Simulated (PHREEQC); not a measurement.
Part of a PHREEQC output (ion-association model, phreeqc.dat) (species under 1e-09 mol/kgw left out):

```
Initial solution 1.

-----------------------------Solution composition------------------------------

	Elements           Molality       Moles

	Al                6.800e-02   6.800e-02
	B                 3.200e-04   3.200e-04
	Cl                2.040e-01   2.040e-01
	Cu(2)             1.900e-01   1.900e-01
	F                 1.280e-03   1.280e-03
	N(5)              3.800e-01   3.800e-01

----------------------------Description of solution----------------------------

                                       pH  =   2.824      Charge balance
                                       pe  =   4.000
    Specific Conductance (µS/cm,  50°C)  = 57395
                        Density (g/cm³)  =   1.02338
                               Volume (L)  =   1.02089
                        Activity of water  =   0.986
                 Ionic strength (mol/kgw)  =   8.898e-01
                       Mass of water (kg)  =   1.000e+00
                 Total alkalinity (eq/kg)  =  -1.280e-03
                       Temperature (°C)  =  50.00
                  Electrical balance (eq)  =   3.833e-10
 Percent error, 100*(Cat-|An|)/(Cat+|An|)  =   0.00
                               Iterations  =  13
                                  Total H  = 1.110162e+02
                                  Total O  = 5.664793e+01

----------------------------Distribution of species----------------------------

                                               Log       Log       Log    mole V
   Species          Molality    Activity  Molality  Activity     Gamma  cm³/mol

   H+              2.032e-03   1.500e-03    -2.692    -2.824    -0.132      0.00
   H2O             5.551e+01   9.864e-01     1.744    -0.006     0.000     18.23
Al            6.800e-02
   Al+3            6.598e-02   4.292e-03    -1.181    -2.367    -1.187    -41.33
   AlF+2           1.278e-03   2.280e-04    -2.893    -3.642    -0.749     (0)
   AlOH+2          7.371e-04   1.315e-04    -3.132    -3.881    -0.749    -27.26
   Al(OH)2+        6.847e-06   4.450e-06    -5.165    -5.352    -0.187     (0)
   AlF2+           9.174e-07   5.962e-07    -6.037    -6.225    -0.187     (0)
   Al(OH)3         1.653e-09   2.029e-09    -8.782    -8.693     0.089     (0)
B             3.200e-04
   H3BO3           3.200e-04   3.928e-04    -3.495    -3.406     0.089     40.67
Cl            2.040e-01
   Cl-             1.613e-01   9.704e-02    -0.792    -1.013    -0.221     19.22
   CuCl+           4.012e-02   2.397e-02    -1.397    -1.620    -0.224     -2.02
   CuCl2           1.306e-03   1.603e-03    -2.884    -2.795     0.089     52.33
   CuCl3-          1.390e-06   8.306e-07    -5.857    -6.081    -0.224     (0)
   CuCl4-2         4.202e-09   6.891e-10    -8.377    -9.162    -0.785     (0)
Cu(2)         1.900e-01
   Cu+2            1.486e-01   2.967e-02    -0.828    -1.528    -0.700    -25.32
   CuCl+           4.012e-02   2.397e-02    -1.397    -1.620    -0.224     -2.02
   CuCl2           1.306e-03   1.603e-03    -2.884    -2.795     0.089     52.33
   CuCl3-          1.390e-06   8.306e-07    -5.857    -6.081    -0.224     (0)
   Cu2(OH)2+2      4.822e-07   1.645e-07    -6.317    -6.784    -0.467     (0)
   CuOH+           3.265e-07   1.951e-07    -6.486    -6.710    -0.224     (0)
   CuCl4-2         4.202e-09   6.891e-10    -8.377    -9.162    -0.785     (0)
   CuF+            4.038e-09   3.086e-09    -8.394    -8.511    -0.117     (0)
F             1.280e-03
   AlF+2           1.278e-03   2.280e-04    -2.893    -3.642    -0.749     (0)
   AlF2+           9.174e-07   5.962e-07    -6.037    -6.225    -0.187     (0)
   HF              1.359e-08   1.668e-08    -7.867    -7.778     0.089     13.33
   F-              8.046e-09   4.626e-09    -8.094    -8.335    -0.240     -0.43
   CuF+            4.038e-09   3.086e-09    -8.394    -8.511    -0.117     (0)
N(5)          3.800e-01
   NO3-            3.800e-01   2.090e-01    -0.420    -0.680    -0.260     32.07

------------------------------Saturation indices-------------------------------

  Phase               SI** log IAP   log K(323 K,   1 atm)

  Al(OH)3(a)       -3.21      6.09    9.30  Al(OH)3
  Gibbsite         -0.73      6.09    6.82  Al(OH)3
  H2(g)           -13.76    -16.90   -3.14  H2
  H2O(g)           -0.92     -0.01    0.92  H2O
  O2(g)           -48.12    -51.15   -3.03  O2

**For a gas, SI = log10(fugacity). Fugacity = pressure * phi / 1 atm.
  For ideal gases, phi = 1.
```

### Question
What share of the Al does its main species hold, and what mean charge does dissolved Al carry?

### Answer
Al+3 holds 97 % of the Al; over all its species the charge per Al is 2.97.

No solid was allowed to form. Ionic strength above about 0.7 mol/kgw puts this run outside the model's range. Constants without temperature data keep their 25 °C values here. Real BF4- forms and hydrolyses slowly; the run takes it at equilibrium. Fluoro complexes past AlF4- and FeF3 are missing from the database. Rows of some solids may be left out of the saturation table. The pe isn't typed and stays at its default of 4, so the indices of metals, sulfur and redox gases mean little. The printed conductance leaves out ions that have no diffusion coefficient in the database. Solids whose constants lack an enthalpy keep their 25 °C log K in the table.
